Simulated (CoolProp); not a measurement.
The fluid at 237.12 K and 0.328 MPa (stagnation) flows isentropically through a choked orifice. The same conditions are run with several fluids, on thermodynamics alone (safety and materials aside).

Model: reference Helmholtz-energy equation of state of each fluid (CHF3 (R23): Penoncello 2003; normal hydrogen: Leachman 2009; hydrogen chloride: Thol 2018; nitrous oxide: Lemmon 2006; oxygen: Schmidt 1985), in CoolProp.

**Question.** Rank CHF3 (R23), normal hydrogen, hydrogen chloride, nitrous oxide, oxygen by throat to inlet pressure ratio, highest first.

**Answer.** CHF3 (R23) (0.559), nitrous oxide (0.542), hydrogen chloride (0.531), oxygen (0.528), normal hydrogen (0.520)

```tsv
fluid	mass flux (kg/(m² s))	throat temperature (K)
CHF3 (R23)	1310	211.9
normal hydrogen	229	194.8
hydrogen chloride	986	198.3
nitrous oxide	1060	204.4
oxygen	908	197.5
```
